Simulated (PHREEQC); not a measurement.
## Acid mine or pickling water: speciation

A made-up water analysis in mg/L, 25 °C, pH 3.64, pe 8.7:

```tsv
constituent	mg/L
Na	227
K	74.6
Ca	84.5
Mg	42.9
Cl	84.8
S(6) as SO4	806
Fe(3)	3.09
F	2.26
Zn	0.351
Ba	2.75
```

Valence states are taken as typed.

Computed with PHREEQC (ion-association model, wateq4f.dat).

Each row changes one thing in this solution. No solid was allowed to form.

```json
[
 {"case": "as made", "ionic strength (mol/kgw)": "0.0265", "Mg+2 (mol/kgw)": "0.00119", "MgSO4 (mol/kgw)": "0.000580", "HSO4- (mol/kgw)": "9.73e-5", "KSO4- (mol/kgw)": "4.84e-5", "FeF2+ (mol/kgw)": "1.72e-5", "SI of Jarosite-Na (NaFe3(SO4)2(OH)6)": "-0.41", "SI of Gypsum (CaSO4:2H2O)": "-0.93"},
 {"case": "temperature from 25 to 55 °C at the same typed pH", "ionic strength (mol/kgw)": "0.0250", "Mg+2 (mol/kgw)": "0.000934", "MgSO4 (mol/kgw)": "…", "HSO4- (mol/kgw)": "…", "KSO4- (mol/kgw)": "7.06e-5", "FeF2+ (mol/kgw)": "1.16e-5", "SI of Jarosite-Na (NaFe3(SO4)2(OH)6)": "+0.17", "SI of Gypsum (CaSO4:2H2O)": "-0.94"},
 {"case": "K from 74.6 to 224 mg/L", "ionic strength (mol/kgw)": "0.0284", "Mg+2 (mol/kgw)": "0.00120", "MgSO4 (mol/kgw)": "…", "HSO4- (mol/kgw)": "…", "KSO4- (mol/kgw)": "…", "FeF2+ (mol/kgw)": "1.71e-5", "SI of Jarosite-Na (NaFe3(SO4)2(OH)6)": "-0.44", "SI of Gypsum (CaSO4:2H2O)": "-0.94"}
]
```

### Question
Fill in the missing entries.

### Answer

- temperature from 25 to 55 °C at the same typed pH, MgSO4 (mol/kgw): 0.000830
- temperature from 25 to 55 °C at the same typed pH, HSO4- (mol/kgw): 0.000185
- K from 74.6 to 224 mg/L, MgSO4 (mol/kgw): 0.000564
- K from 74.6 to 224 mg/L, HSO4- (mol/kgw): 9.54e-5
- K from 74.6 to 224 mg/L, KSO4- (mol/kgw): 0.000142

Some of these states are supersaturated (in Barite, Jarosite-K, for instance). At this temperature some constants are extrapolated from 25 °C, and those without enthalpy data are left unchanged. Fluoro complexes past AlF4- and FeF3 are missing from the database.
